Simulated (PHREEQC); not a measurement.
PHREEQC input (ion-association model, wateq4f.dat):

```
SOLUTION 1
  temp 25
  units mol/kgw
  pH 7 charge
  Cl 1.9
  S(6) 0.0038
  Ni 0.0038
END
```

Output (species under 1e-10 mol/kgw left out):

```
Initial solution 1.

-----------------------------Solution composition------------------------------

	Elements           Molality       Moles

	Cl                1.900e+00   1.900e+00
	Ni                3.800e-03   3.800e-03
	S(6)              3.800e-03   3.800e-03

----------------------------Description of solution----------------------------

                                       pH  =  -0.139      Charge balance
                                       pe  =   4.000
                        Activity of water  =   0.935
                 Ionic strength (mol/kgw)  =   1.899e+00
                       Mass of water (kg)  =   1.000e+00
                 Total alkalinity (eq/kg)  =  -1.900e+00
                       Temperature (°C)  =  25.00
                  Electrical balance (eq)  =   4.147e-11
 Percent error, 100*(Cat-|An|)/(Cat+|An|)  =   0.00
                               Iterations  =  10
                                  Total H  = 1.129124e+02
                                  Total O  = 5.552142e+01

----------------------------Distribution of species----------------------------

                                               Log       Log       Log    mole V
   Species          Molality    Activity  Molality  Activity     Gamma  cm³/mol

   H+              1.896e+00   1.378e+00     0.278     0.139    -0.139      0.00
   H2O             5.551e+01   9.354e-01     1.744    -0.029     0.000     18.07
Cl            1.900e+00
   Cl-             1.894e+00   1.081e+00     0.277     0.034    -0.243     (0)
   NiCl2           2.449e-03   3.792e-03    -2.611    -2.421     0.190     (0)
   NiCl+           9.773e-04   9.660e-04    -3.010    -3.015    -0.005     (0)
Ni            3.800e-03
   NiCl2           2.449e-03   3.792e-03    -2.611    -2.421     0.190     (0)
   NiCl+           9.773e-04   9.660e-04    -3.010    -3.015    -0.005     (0)
   Ni+2            3.726e-04   3.557e-04    -3.429    -3.449    -0.020     (0)
   NiSO4           7.180e-07   1.112e-06    -6.144    -5.954     0.190     (0)
S(6)          3.800e-03
   HSO4-           3.660e-03   2.148e-03    -2.436    -2.668    -0.231     (0)
   SO4-2           1.388e-04   1.603e-05    -3.858    -4.795    -0.937     (0)
   NiSO4           7.180e-07   1.112e-06    -6.144    -5.954     0.190     (0)

------------------------------Saturation indices-------------------------------

  Phase               SI** log IAP   log K(298 K,   1 atm)

  Bunsenite       -16.21     -3.76   12.45  NiO
  H2(g)            -7.72    -10.87   -3.15  H2
  H2O(g)           -1.54     -0.03    1.51  H2O
  Morenosite       -6.09     -8.45   -2.36  NiSO4:7H2O
  Ni(OH)2         -14.59     -3.79   10.80  Ni(OH)2
  Ni4(OH)6SO4     -51.60    -19.60   32.00  Ni4(OH)6SO4
  O2(g)           -67.80    -70.70   -2.89  O2
  Retgersite       -6.38     -8.42   -2.04  NiSO4:6H2O

**For a gas, SI = log10(fugacity). Fugacity = pressure * phi / 1 atm.
  For ideal gases, phi = 1.
```

Precipitation was switched off in this run. Caution: at this ionic strength the ion-association model is outside its range; a Pitzer model would be the better tool where its parameters exist. Rows of some solids may be left out of the saturation table. The pe isn't typed and stays at its default of 4, so the indices of metals, sulfur and redox gases mean little.
